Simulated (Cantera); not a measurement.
What does this Cantera script print?

```python
import numpy as np
import cantera as ct

gas_names = """
    O2 N2
""".split()
cond_names = """
    Ti(b) TiN(s) TiO(a) TiO2(ru) Ti2O3(b) Ti3O5(b) Ti4O7(s)
""".split()


# ... load() reads the species with a 1 bar reference pressure and builds the phases ...
species = {s.name: s for s in load("nasa_gas.yaml", gas_names) + load("nasa_condensed.yaml", cond_names)}
T = 1225
g = {n: (s.thermo.h(T) - T * s.thermo.s(T)) / (ct.gas_constant * T * np.log(10)) for n, s in species.items()}
valid = cond_names  # the entries whose range holds T


def stable(la, lb):
    # potentials (over RT ln 10) of the two non-metals from log10 p(O2) and log10 p(N2) in bar
    mu = {}
    mu["O"] = (g["O2"] + la) / 2
    mu["N"] = (g["N2"] + lb) / 2
    cost = {}
    for n in valid:
        c = species[n].composition
        cost[n] = (g[n] - sum(c.get(e, 0) * m for e, m in mu.items())) / c["Ti"]
    return min(cost, key=cost.get)


results = []
for lb in [0, -1.3, -2.6, -3.9, -5.1, -6.4, -7.7, -9, -10.3, -11.6, -12.9, -14.1, -15.4, -16.7, -18]:
    row = [stable(la, lb) for la in [-25, -23.7, -22.4, -21.1, -19.7, -18.4, -17.1, -15.8, -14.5, -13.2, -11.8, -10.5, -9.2, -7.9, -6.6, -5.3, -3.9, -2.6, -1.3, 0]]
    results.append(row)
    print(f"{lb:6.1f}  " + " ".join(f"{valid.index(n):x}" for n in row))
print("key: " + ", ".join(f"{i:x} {n}" for i, n in enumerate(valid)))
```

Output:

```
   0.0  1 1 1 6 3 3 3 3 3 3 3 3 3 3 3 3 3 3 3 3
  -1.3  1 1 1 6 3 3 3 3 3 3 3 3 3 3 3 3 3 3 3 3
  -2.6  1 1 6 6 3 3 3 3 3 3 3 3 3 3 3 3 3 3 3 3
  -3.9  1 1 6 6 3 3 3 3 3 3 3 3 3 3 3 3 3 3 3 3
  -5.1  1 5 6 6 3 3 3 3 3 3 3 3 3 3 3 3 3 3 3 3
  -6.4  4 5 6 6 3 3 3 3 3 3 3 3 3 3 3 3 3 3 3 3
  -7.7  4 5 6 6 3 3 3 3 3 3 3 3 3 3 3 3 3 3 3 3
  -9.0  4 5 6 6 3 3 3 3 3 3 3 3 3 3 3 3 3 3 3 3
 -10.3  4 5 6 6 3 3 3 3 3 3 3 3 3 3 3 3 3 3 3 3
 -11.6  4 5 6 6 3 3 3 3 3 3 3 3 3 3 3 3 3 3 3 3
 -12.9  4 5 6 6 3 3 3 3 3 3 3 3 3 3 3 3 3 3 3 3
 -14.1  4 5 6 6 3 3 3 3 3 3 3 3 3 3 3 3 3 3 3 3
 -15.4  4 5 6 6 3 3 3 3 3 3 3 3 3 3 3 3 3 3 3 3
 -16.7  4 5 6 6 3 3 3 3 3 3 3 3 3 3 3 3 3 3 3 3
 -18.0  4 5 6 6 3 3 3 3 3 3 3 3 3 3 3 3 3 3 3 3
key: 0 Ti(b), 1 TiN(s), 2 TiO(a), 3 TiO2(ru), 4 Ti2O3(b), 5 Ti3O5(b), 6 Ti4O7(s)
```

Cantera with NASA thermochemical tables; ideal gases at 1 bar, condensed phases pure. TiN, TiO: taken at fixed stoichiometry. Not in the tables: Magnéli phases beyond Ti4O7, Ti2N.
